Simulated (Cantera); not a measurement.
Input: 1 mol FeS2, a varied amount of H2, 6.3 mol N2, at 190 Pa.

Cantera equilibrium calculation (NASA polynomials, part measured and part estimated; ideal gas, pure solids and liquids). Candidate condensed phases: Fe, FeS, FeS2, S; 16 gas species. Metal and sulfide melt together well below either melting point, which pure phases cannot show. Mutual solubility and eutectic melting of coexisting phases are not modelled. FeS: taken at fixed stoichiometry. Equilibrium is a limit: real reactors are often held back by kinetics, nucleation or transport.

Task: What condenses at these points (T in K, n(H2) in mol): (1325, 490); (1775, 290); (1400, 130); (1100, 43); (1175, 56); (1775, 170); (1625, 220)?

Result: 
```json
[
 {"T (K)": "1325", "n(H2) in mol": "490", "condensed phases": "Fe", "Fe condensed (%)": "99.9"},
 {"T (K)": "1775", "n(H2) in mol": "290", "condensed phases": "gas only", "Fe condensed (%)": "0.0"},
 {"T (K)": "1400", "n(H2) in mol": "130", "condensed phases": "Fe + FeS", "Fe condensed (%)": "99.9"},
 {"T (K)": "1100", "n(H2) in mol": "43", "condensed phases": "FeS", "Fe condensed (%)": "100.0"},
 {"T (K)": "1175", "n(H2) in mol": "56", "condensed phases": "FeS", "Fe condensed (%)": "100.0"},
 {"T (K)": "1775", "n(H2) in mol": "170", "condensed phases": "gas only", "Fe condensed (%)": "0.0"},
 {"T (K)": "1625", "n(H2) in mol": "220", "condensed phases": "Fe", "Fe condensed (%)": "79.3"}
]
```
